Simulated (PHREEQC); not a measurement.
4.6 g of hydrous ferric oxide (600 m²/g; 0.2 weak and 0.005 strong sites per Fe, Dzombak-Morel constants, diffuse double layer) in 1 kg of water with 0.3 mol/kgw of an inert sodium salt and 0.0016 mol/kgw CuSO4 and 0.0018 mol/kgw CdCl2, at 25 °C; the pH is set by adding NaOH or the inert anion's acid. O2 is buffered at 0.21 atm. The system is closed to CO2. No solid was allowed to form.

Base run: PHREEQC, ion-association model, wateq4f.dat. Each further column changes one thing. The table gives S sorbed (%).

```tsv
pH	base	no electrostatic term (-no_edl)	background salt from 0.3 to 0.03 mol/kgw	oxide from 4.6 to 23 g/kgw	0.0015 mol/kgw CaCl2 added
4	94.8	0.5	99.9	99.6	94.6
5	89.8	0.5	99.5	99.2	89.6
6	68.5	0.5	93.9	95.5	68.0
7	34.4	0.5	67.8	64.1	33.9
8	7.0	0.7	21.0	8.7	7.1
9	0.3	0.4	0.7	0.3	0.5
10	0.0	0.1	0.0	0.0	0.0
```

The database's constant for dissolved Cu(OH)2 is higher than later reviews accept. In at least one series the solution becomes supersaturated in solids that the run did not let form, among them Cu(OH)2, Brochantite.
